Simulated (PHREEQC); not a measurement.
0.079 mol of Pyrite (FeS2) reacts with 1 kg of water holding 19 mmol/kgw NaCl at 25 °C by the database's rate law, with log area 1.5 (m² per mol), exponents 0.67, 0.5 (O2) and -0.11 (H+). O2 is buffered at 0.21 atm. The system is closed to CO2. Only these solids could form: Hematite, Halite.

Model: ion-association model, phreeqc.dat, run in PHREEQC.

Problem. Predict pH, dissolved Fe (mol/kgw), dissolved S (mol/kgw) at time (s) = 1580, 6310, 63100.

Solution. 
```
time (s)    pH  dissolved Fe (mol/kgw)  dissolved S (mol/kgw)
--------  ----  ----------------------  ---------------------
1580      5.22                1.53e-13                3.39e-6
6310      4.67                5.61e-13                1.19e-5
63100     3.78                7.33e-12                9.47e-5
```
